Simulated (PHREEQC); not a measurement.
PHREEQC input (ion-association model, phreeqc.dat):

```
SOLUTION 1
  temp 20
  units mol/kgw
  pH 7 charge
  S(6) 0.14
  Na 0.14
  P 0.00035
  K 0.0007
END
```

Output (species under 1e-08 mol/kgw left out):

```
Initial solution 1.

-----------------------------Solution composition------------------------------

	Elements           Molality       Moles

	K                 7.000e-04   7.000e-04
	Na                1.400e-01   1.400e-01
	P                 3.500e-04   3.500e-04
	S(6)              1.400e-01   1.400e-01

----------------------------Description of solution----------------------------

                                       pH  =   1.323      Charge balance
                                       pe  =   4.000
    Specific Conductance (µS/cm,  20°C)  = 26309
                        Density (g/cm³)  =   1.01097
                               Volume (L)  =   1.00583
                        Activity of water  =   0.994
                 Ionic strength (mol/kgw)  =   2.432e-01
                       Mass of water (kg)  =   1.000e+00
                 Total alkalinity (eq/kg)  =  -1.397e-01
                       Temperature (°C)  =  20.00
                  Electrical balance (eq)  =  -1.667e-13
 Percent error, 100*(Cat-|An|)/(Cat+|An|)  =  -0.00
                               Iterations  =  10
                                  Total H  = 1.111528e+02
                                  Total O  = 5.606762e+01

----------------------------Distribution of species----------------------------

                                               Log       Log       Log    mole V
   Species          Molality    Activity  Molality  Activity     Gamma  cm³/mol

   H+              6.005e-02   4.752e-02    -1.221    -1.323    -0.102      0.00
   H2O             5.551e+01   9.944e-01     1.744    -0.002     0.000     18.05
K             7.000e-04
   K+              6.443e-04   4.502e-04    -3.191    -3.347    -0.156      9.20
   KSO4-           5.569e-05   4.098e-05    -4.254    -4.387    -0.133     34.38
Na            1.400e-01
   Na+             1.309e-01   9.699e-02    -0.883    -1.013    -0.130     -1.14
   NaSO4-          9.054e-03   6.663e-03    -2.043    -2.176    -0.133     18.05
P             3.500e-04
   H3PO4           2.873e-04   3.038e-04    -3.542    -3.517     0.024     47.12
   H2PO4-          6.270e-05   4.614e-05    -4.203    -4.336    -0.133     33.99
S(6)          1.400e-01
   HSO4-           7.931e-02   5.878e-02    -1.101    -1.231    -0.130     40.31
   SO4-2           5.158e-02   1.416e-02    -1.288    -1.849    -0.562     15.46
   NaSO4-          9.054e-03   6.663e-03    -2.043    -2.176    -0.133     18.05
   KSO4-           5.569e-05   4.098e-05    -4.254    -4.387    -0.133     34.38

------------------------------Saturation indices-------------------------------

  Phase               SI** log IAP   log K(293 K,   1 atm)

  H2(g)           -10.69    -13.77   -3.09  H2
  H2O(g)           -1.64     -0.00    1.63  H2O
  O2(g)           -63.62    -66.48   -2.85  O2

**For a gas, SI = log10(fugacity). Fugacity = pressure * phi / 1 atm.
  For ideal gases, phi = 1.
```

No solid was allowed to form. Rows of some solids may be left out of the saturation table. The pe isn't typed and stays at its default of 4, so the indices of metals, sulfur and redox gases mean little.
